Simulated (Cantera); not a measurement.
# Equilibrium for thermal oxidation and active oxidation of silicon: Si + CO₂ + N₂ + O₂

Charge: 1 mol Si, 0.037 mol CO₂, 3.4 mol N₂, 0.11 mol O₂.

These are equilibrium values from Cantera (NASA tables, ideal gas, pure condensed phases), not measurements of a reactor. Candidate condensed phases: C, Si, SiC, SiO₂, Si₂N₂O, Si₃N₄; 34 gas species. N₂ is the only nitrogen source here; it is nearly inert below about 1500 K, so the nitride shown seldom forms there in practice. Mutual solubility and eutectic melting of coexisting phases are not modelled. The numbers say what is thermodynamically allowed, not how fast it happens.

**Question.** Map the stable condensed phases over T = 1473, 1498, 1523, 1548, 1573, 1598, 1623, 1648, 1673 K and P in Pa = 0.10, 0.50, 2.5, 13, 63, 320, 1600, 7900, 40000, 200000, 1000000.

**Answer.** 
```
T in K \ P in Pa
            0.10    0.50     2.5      13      63     320    1600    7900   40000  200000 1000000
   1673        A       B       B       B       B       C       C       C       C       D       D
   1648        E       B       B       B       F       C       C       C       C       D       D
   1623        E       B       B       B       C       C       C       C       D       D       D
   1598        B       B       B       B       C       C       C       C       D       D       D
   1573        B       B       B       F       C       C       C       C       D       D       D
   1548        B       B       B       C       C       C       C       C       D       D       D
   1523        B       B       B       C       C       C       C       C       D       D       D
   1498        B       B       F       C       C       C       C       D       D       D       D
   1473        B       B       F       C       C       C       C       D       D       D       D
```
A: gas only; B: Si + SiC; C: SiC + Si₂N₂O + Si₃N₄; D: C + Si₂N₂O + Si₃N₄; E: SiC; F: Si + SiC + Si₂N₂O.
